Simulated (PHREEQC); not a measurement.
PHREEQC input (ion-association model, phreeqc.dat):

```
SOLUTION 1
  temp 3.6
  units mol/kgw
  pH 7 charge
  N(5) 0.001
  Cl 0.022053
  Na 5.3e-05
  K 0.022
END
```

Output (species under 1e-08 mol/kgw left out):

```
Initial solution 1.

-----------------------------Solution composition------------------------------

	Elements           Molality       Moles

	Cl                2.205e-02   2.205e-02
	K                 2.200e-02   2.200e-02
	N(5)              1.000e-03   1.000e-03
	Na                5.300e-05   5.300e-05

----------------------------Description of solution----------------------------

                                       pH  =   3.052      Charge balance
                                       pe  =   4.000
    Specific Conductance (µS/cm,   4°C)  = 1892
                        Density (g/cm³)  =   1.00110
                               Volume (L)  =   1.00061
                        Activity of water  =   0.999
                 Ionic strength (mol/kgw)  =   2.305e-02
                       Mass of water (kg)  =   1.000e+00
                 Total alkalinity (eq/kg)  =  -1.000e-03
                       Temperature (°C)  =   3.60
                  Electrical balance (eq)  =  -1.720e-13
 Percent error, 100*(Cat-|An|)/(Cat+|An|)  =  -0.00
                               Iterations  =   5
                                  Total H  = 1.110134e+02
                                  Total O  = 5.550922e+01

----------------------------Distribution of species----------------------------

                                               Log       Log       Log    mole V
   Species          Molality    Activity  Molality  Activity     Gamma  cm³/mol

   H+              1.000e-03   8.875e-04    -3.000    -3.052    -0.052      0.00
   H2O             5.551e+01   9.992e-01     1.744    -0.000     0.000     18.02
Cl            2.205e-02
   Cl-             2.205e-02   1.907e-02    -1.657    -1.720    -0.063     16.93
K             2.200e-02
   K+              2.200e-02   1.901e-02    -1.658    -1.721    -0.064      8.10
N(5)          1.000e-03
   NO3-            1.000e-03   8.605e-04    -3.000    -3.065    -0.065     26.60
Na            5.300e-05
   Na+             5.300e-05   4.611e-05    -4.276    -4.336    -0.060     -2.92

------------------------------Saturation indices-------------------------------

  Phase               SI** log IAP   log K(276 K,   1 atm)

  H2(g)           -14.13    -17.15   -3.03  H2
  H2O(g)           -2.10     -0.00    2.10  H2O
  Halite           -7.61     -6.06    1.55  NaCl
  O2(g)           -62.81    -65.51   -2.70  O2
  Sylvite          -4.23     -3.44    0.78  KCl

**For a gas, SI = log10(fugacity). Fugacity = pressure * phi / 1 atm.
  For ideal gases, phi = 1.
```

Precipitation was switched off in this run. Species that the database lacks are ignored. Away from 25 °C the constants follow the database's enthalpies or fits; those with neither stay at their 25 °C values. Rows of some solids may be left out of the saturation table. The pe isn't typed and stays at its default of 4, so the indices of metals, sulfur and redox gases mean little. Solids whose constants lack an enthalpy keep their 25 °C log K in the table.
